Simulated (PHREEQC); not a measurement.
Part of a PHREEQC output (ion-association model, wateq4f.dat) (species under 1e-09 mol/kgw left out):

```
Initial solution 1.

-----------------------------Solution composition------------------------------

	Elements           Molality       Moles

	Ag                8.600e-03   8.600e-03
	Mg                2.200e-01   2.200e-01
	N(5)              4.400e-01   4.400e-01
	S(6)              4.300e-03   4.300e-03

----------------------------Description of solution----------------------------

                                       pH  =   5.503      Charge balance
                                       pe  =   4.000
                        Activity of water  =   0.989
                 Ionic strength (mol/kgw)  =   6.579e-01
                       Mass of water (kg)  =   1.000e+00
                 Total alkalinity (eq/kg)  =   3.821e-18
                       Temperature (°C)  =  75.00
                  Electrical balance (eq)  =  -5.031e-17
 Percent error, 100*(Cat-|An|)/(Cat+|An|)  =  -0.00
                               Iterations  =   8
                                  Total H  = 1.110124e+02
                                  Total O  = 5.684342e+01

----------------------------Distribution of species----------------------------

                                               Log       Log       Log    mole V
   Species          Molality    Activity  Molality  Activity     Gamma  cm³/mol

   H+              4.259e-06   3.141e-06    -5.371    -5.503    -0.132      0.00
   OH-             1.053e-07   6.143e-08    -6.978    -7.212    -0.234     (0)
   H2O             5.551e+01   9.886e-01     1.744    -0.005     0.000     18.48
Ag            8.600e-03
   Ag+             7.953e-03   5.743e-03    -2.099    -2.241    -0.141     (0)
   AgNO3           6.232e-04   7.252e-04    -3.205    -3.140     0.066     (0)
   AgSO4-          2.419e-05   1.747e-05    -4.616    -4.758    -0.141     (0)
   AgOH            1.554e-09   1.808e-09    -8.809    -8.743     0.066     (0)
Mg            2.200e-01
   Mg+2            2.164e-01   5.439e-02    -0.665    -1.264    -0.600     (0)
   MgSO4           3.590e-03   4.177e-03    -2.445    -2.379     0.066     (0)
   MgOH+           4.341e-06   2.970e-06    -5.362    -5.527    -0.165     (0)
N(5)          4.400e-01
   NO3-            4.394e-01   2.462e-01    -0.357    -0.609    -0.251     (0)
   AgNO3           6.232e-04   7.252e-04    -3.205    -3.140     0.066     (0)
S(6)          4.300e-03
   MgSO4           3.590e-03   4.177e-03    -2.445    -2.379     0.066     (0)
   SO4-2           6.858e-04   1.087e-04    -3.164    -3.964    -0.800     (0)
   AgSO4-          2.419e-05   1.747e-05    -4.616    -4.758    -0.141     (0)
   HSO4-           1.894e-07   1.180e-07    -6.723    -6.928    -0.205     (0)

------------------------------Saturation indices-------------------------------

  Phase               SI** log IAP   log K(348 K,   1 atm)

  Ag2O             -4.96      6.52   11.48  Ag2O
  AgMetal           4.61     -6.24  -10.85  Ag
  Brucite          -4.26      9.73   13.99  Mg(OH)2
  Epsomite         -3.42     -5.26   -1.84  MgSO4:7H2O
  H2(g)           -19.01    -22.34   -3.34  H2
  H2O(g)           -0.41     -0.00    0.40  H2O
  O2(g)           -30.79    -33.89   -3.10  O2

**For a gas, SI = log10(fugacity). Fugacity = pressure * phi / 1 atm.
  For ideal gases, phi = 1.
```

Task: What share of the Ag does its main species hold, and what mean charge does dissolved Ag carry?

Result: Ag+ holds 92 % of the Ag; over all its species the charge per Ag is 0.92.

No solid was allowed to form. Complexes and solids missing from the database can't appear. At this temperature some constants are extrapolated from 25 °C, and those without enthalpy data are left unchanged. Rows of some solids may be left out of the saturation table. The pe isn't typed and stays at its default of 4, so the indices of metals, sulfur and redox gases mean little. Solids whose constants lack an enthalpy keep their 25 °C log K in the table.
